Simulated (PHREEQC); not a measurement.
0.37 g of hydrous ferric oxide (600 m²/g; 0.2 weak and 0.005 strong sites per Fe, Dzombak-Morel constants, diffuse double layer) in 1 kg of water with 0.05 mol/kgw of an inert sodium salt and 9.1e-06 mol CaCl2 and 3.5e-05 mol MnCl2, at 25 °C; the pH is set by adding NaOH or the inert anion's acid. No oxygen is let in. CO2 from the air is kept out. No solid was allowed to form.

Base run: PHREEQC, ion-association model, wateq4f.dat. Each further column changes one thing. The table gives Ca sorbed (%).

| pH | base | no electrostatic term (-no_edl) | background salt from 0.05 to 0.005 mol/kgw | oxide from 0.37 to 1.9 g/kgw | 0.0034 mol/kgw CdCl2 added |
|---|---|---|---|---|---|
| 4 | 0.0 | 0.0 | 0.0 | 0.0 | 0.0 |
| 5.33 | 0.0 | 1.0 | 0.0 | 0.0 | 0.0 |
| 6 | 0.0 | … | 0.0 | 0.1 | 0.0 |
| 7.33 | 0.5 | … | 0.5 | 10.5 | 0.0 |
| 8.67 | 39.5 | 15.5 | … | … | 0.0 |
| 10 | 99.2 | 29.9 | 99.7 | 100.0 | 0.1 |
| 10.67 | 99.9 | 31.1 | 100.0 | 100.0 | 0.2 |
| 12 | 100.0 | 28.6 | 100.0 | 100.0 | … |

Complete the blanks.


- 6, no electrostatic term (-no_edl): 3.3
- 7.33, no electrostatic term (-no_edl): 3.6
- 8.67, background salt from 0.05 to 0.005 mol/kgw: 53.3
- 8.67, oxide from 0.37 to 1.9 g/kgw: 95.6
- 12, 0.0034 mol/kgw CdCl2 added: 23.2

 In at least one series the solution becomes supersaturated in solids that the run did not let form, among them Pyrochroite.
